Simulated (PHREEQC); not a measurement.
Part of a PHREEQC output (ion-association model, phreeqc.dat) (species under 1e-09 mol/kgw left out):

```
Initial solution 1.

-----------------------------Solution composition------------------------------

	Elements           Molality       Moles

	K                 2.300e-03   2.300e-03
	Na                2.400e-01   2.400e-01
	P                 2.400e-01   2.400e-01

----------------------------Description of solution----------------------------

                                       pH  =   4.763      Charge balance
                                       pe  =   4.000
    Specific Conductance (µS/cm,  40°C)  = 20819
                        Density (g/cm³)  =   1.01284
                               Volume (L)  =   1.01584
                        Activity of water  =   0.992
                 Ionic strength (mol/kgw)  =   2.445e-01
                       Mass of water (kg)  =   1.000e+00
                 Total alkalinity (eq/kg)  =   2.300e-03
                       Temperature (°C)  =  40.00
                  Electrical balance (eq)  =   5.637e-14
 Percent error, 100*(Cat-|An|)/(Cat+|An|)  =   0.00
                               Iterations  =  12
                                  Total H  = 1.114901e+02
                                  Total O  = 5.646622e+01

----------------------------Distribution of species----------------------------

                                               Log       Log       Log    mole V
   Species          Molality    Activity  Molality  Activity     Gamma  cm³/mol

   H+              2.199e-05   1.727e-05    -4.658    -4.763    -0.105      0.00
   OH-             2.457e-09   1.681e-09    -8.610    -8.774    -0.165     -3.02
   H2O             5.551e+01   9.918e-01     1.744    -0.004     0.000     18.16
K             2.300e-03
   K+              2.297e-03   1.585e-03    -2.639    -2.800    -0.161      9.79
   KHPO4-          2.849e-06   2.075e-06    -5.545    -5.683    -0.138     38.01
Na            2.400e-01
   Na+             2.397e-01   1.755e-01    -0.620    -0.756    -0.135     -0.27
   NaHPO4-         3.154e-04   2.298e-04    -3.501    -3.639    -0.138     54.33
P             2.400e-01
   H2PO4-          2.367e-01   1.724e-01    -0.626    -0.763    -0.138     33.66
   HPO4-2          2.495e-03   6.714e-04    -2.603    -3.173    -0.570      8.06
   H3PO4           4.915e-04   5.199e-04    -3.309    -3.284     0.024     48.08
   NaHPO4-         3.154e-04   2.298e-04    -3.501    -3.639    -0.138     54.33
   KHPO4-          2.849e-06   2.075e-06    -5.545    -5.683    -0.138     38.01

------------------------------Saturation indices-------------------------------

  Phase               SI** log IAP   log K(313 K,   1 atm)

  H2(g)           -17.61    -20.74   -3.13  H2
  H2O(g)           -1.14     -0.00    1.14  H2O
  O2(g)           -43.32    -46.30   -2.98  O2

**For a gas, SI = log10(fugacity). Fugacity = pressure * phi / 1 atm.
  For ideal gases, phi = 1.
```

Question: What share of the P does its main species hold, and what mean charge does dissolved P carry?

Answer: H2PO4- holds 99 % of the P; over all its species the charge per P is -1.01.

No solid was allowed to form. Complexes and solids missing from the database can't appear. At this temperature some constants are extrapolated from 25 °C, and those without enthalpy data are left unchanged. Rows of some solids may be left out of the saturation table. The pe isn't typed and stays at its default of 4, so the indices of metals, sulfur and redox gases mean little. Solids whose constants lack an enthalpy keep their 25 °C log K in the table.
